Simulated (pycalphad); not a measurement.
An equivalent pycalphad script:

```python
from pycalphad import Database, equilibrium, calculate, variables as v
import numpy as np
db = Database('COST507.tdb')
comps = ['TI', 'SI', 'VA']
phases = ['BCC_A2', 'DIAMOND_A4', 'HCP_A3', 'LIQUID', 'SI2TI', 'SI3TI5', 'SI4TI5', 'SITI', 'SITI3']
eq = equilibrium(db, comps, phases, {v.X('SI'): 0.0838, v.T: np.arange(2600, 499, -100), v.P: 101325, v.N: 1}, output=['HM', 'SM'])
```

Computed with pycalphad from the COST 507 light-alloy database (1999), at 1 atm. The database dates from 1999; later assessments differ in places, in temperatures and in the compounds included. Phase fractions are per mole of atoms. Kinetics are ignored, which matters at the lower temperatures.

Results at three of the temperatures:

```
T = 2600.00 K, P = 101325 Pa, N = 1 mol of atoms
G = -206099 J/mol, H = 84579 J/mol, S = 111.80 J/(mol K)  (SER reference)
chemical potentials (J/mol): Ti -191460, Si -366149
phase             fraction      x(Ti)      x(Si)
LIQUID              1.0000     0.9162     0.0838
```

```
T = 1200.00 K, P = 101325 Pa, N = 1 mol of atoms
G = -73613 J/mol, H = 13291 J/mol, S = 72.42 J/(mol K)  (SER reference)
chemical potentials (J/mol): Ti -58795, Si -235619
phase             fraction      x(Ti)      x(Si)
BCC_A2              0.7084     0.9846     0.0154
SITI3               0.2916     0.7500     0.2500
```

```
T = 700.00 K, P = 101325 Pa, N = 1 mol of atoms
G = -42565 J/mol, H = -5700 J/mol, S = 52.66 J/(mol K)  (SER reference)
chemical potentials (J/mol): Ti -26776, Si -215188
phase             fraction      x(Ti)      x(Si)
HCP_A3              0.6739     0.9966     0.0034
SITI3               0.3261     0.7500     0.2500
```

Changes of the phase set, refined by bisection:

```csv
T (K),phases above,phases below
1775.6,liquid,bcc + liquid
1612.9,bcc + liquid,bcc + SI3TI5
1443.2,bcc + SI3TI5,bcc + SITI3
1139.4,bcc + SITI3,hcp + SITI3
```

Database names, with the compositions (at.%) that they take in these runs: SI3TI5: Ti 64 Si 36; SITI3: Ti 75 Si 25. BCC_A2 is bcc; HCP_A3 is hcp.
